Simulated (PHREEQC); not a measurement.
PHREEQC input (ion-association model, phreeqc.dat):

```
SOLUTION 1
  temp 50
  units mol/kgw
  pH 7 charge
  F 0.01472
  N(-3) 0.00064
  Si 0.002
  B 0.00036
END
```

Output:

```
Initial solution 1.

-----------------------------Solution composition------------------------------

	Elements           Molality       Moles

	B                 3.600e-04   3.600e-04
	F                 1.472e-02   1.472e-02
	N(-3)             6.400e-04   6.400e-04
	Si                2.000e-03   2.000e-03

----------------------------Description of solution----------------------------

                                       pH  =   2.540      Charge balance
                                       pe  =   4.000
    Specific Conductance (µS/cm,  50°C)  = 1808
                        Density (g/cm³)  =   0.98826
                               Volume (L)  =   1.01229
                        Activity of water  =   1.000
                 Ionic strength (mol/kgw)  =   5.115e-03
                       Mass of water (kg)  =   1.000e+00
                 Total alkalinity (eq/kg)  =  -1.408e-02
                       Temperature (°C)  =  50.00
                  Electrical balance (eq)  =   1.517e-14
 Percent error, 100*(Cat-|An|)/(Cat+|An|)  =   0.00
                               Iterations  =  11
                                  Total H  = 1.110261e+02
                                  Total O  = 5.550925e+01

----------------------------Distribution of species----------------------------

                                               Log       Log       Log    mole V
   Species          Molality    Activity  Molality  Activity     Gamma  cm³/mol

   H+              3.098e-03   2.881e-03    -2.509    -2.540    -0.031      0.00
   OH-             2.060e-11   1.899e-11   -10.686   -10.721    -0.035     -3.74
   H2O             5.551e+01   9.998e-01     1.744    -0.000     0.000     18.23
B             3.600e-04
   H3BO3           1.637e-04   1.639e-04    -3.786    -3.785     0.001     40.67
   BF4-            1.625e-04   1.500e-04    -3.789    -3.824    -0.035     (0)
   BF3OH-          2.007e-05   1.852e-05    -4.697    -4.732    -0.035     (0)
   BF2(OH)2-       1.363e-05   1.258e-05    -4.866    -4.900    -0.035     (0)
   BF(OH)3-        6.400e-08   5.906e-08    -7.194    -7.229    -0.035     (0)
   H2BO3-          5.404e-11   4.987e-11   -10.267   -10.302    -0.035     (0)
F             1.472e-02
   HF              4.916e-03   4.922e-03    -2.308    -2.308     0.001     13.33
   SiF6-2          1.377e-03   1.005e-03    -2.861    -2.998    -0.137     43.29
   F-              7.710e-04   7.109e-04    -3.113    -3.148    -0.035     -1.46
   BF4-            1.625e-04   1.500e-04    -3.789    -3.824    -0.035     (0)
   BF3OH-          2.007e-05   1.852e-05    -4.697    -4.732    -0.035     (0)
   HF2-            1.644e-05   1.518e-05    -4.784    -4.819    -0.035     22.66
   BF2(OH)2-       1.363e-05   1.258e-05    -4.866    -4.900    -0.035     (0)
   BF(OH)3-        6.400e-08   5.906e-08    -7.194    -7.229    -0.035     (0)
H(0)          9.330e-17
   H2              4.665e-17   4.671e-17   -16.331   -16.331     0.001     28.59
N(-3)         6.400e-04
   NH4+            6.400e-04   5.890e-04    -3.194    -3.230    -0.036     18.33
   NH3             5.902e-10   5.909e-10    -9.229    -9.228     0.001     24.87
O(0)          0.000e+00
   O2              0.000e+00   0.000e+00   -52.275   -52.275     0.001     31.92
Si            2.000e-03
   SiF6-2          1.377e-03   1.005e-03    -2.861    -2.998    -0.137     43.29
   H4SiO4          6.230e-04   6.237e-04    -3.206    -3.205     0.001     50.51
   H3SiO4-         7.282e-11   6.719e-11   -10.138   -10.173    -0.035     28.15
   H2SiO4-2        8.826e-21   6.460e-21   -20.054   -20.190    -0.136     (0)

------------------------------Saturation indices-------------------------------

  Phase               SI** log IAP   log K(323 K,   1 atm)

  Chalcedony        0.08     -3.20   -3.28  SiO2
  H2(g)           -13.19    -16.33   -3.14  H2
  H2O(g)           -0.92     -0.00    0.92  H2O
  NH3(g)          -10.55     -9.23    1.32  NH3
  O2(g)           -49.24    -52.27   -3.03  O2
  Quartz            0.44     -3.20   -3.64  SiO2
  SiO2(a)          -0.68     -3.20   -2.52  SiO2

**For a gas, SI = log10(fugacity). Fugacity = pressure * phi / 1 atm.
  For ideal gases, phi = 1.
```

No solid was allowed to form. Examples of supersaturated solids here: Quartz (slow to form), Chalcedony (slow to form). Others may be too. Away from 25 °C the constants follow the database's enthalpies or fits; those with neither stay at their 25 °C values. SiF6-2 is the database's only silicon fluoride. Real BF4- forms and hydrolyses slowly; the run takes it at equilibrium. Rows of some solids may be left out of the saturation table. The pe isn't typed and stays at its default of 4, so the indices of metals, sulfur and redox gases mean little. The printed conductance leaves out ions that have no diffusion coefficient in the database. Solids whose constants lack an enthalpy keep their 25 °C log K in the table.
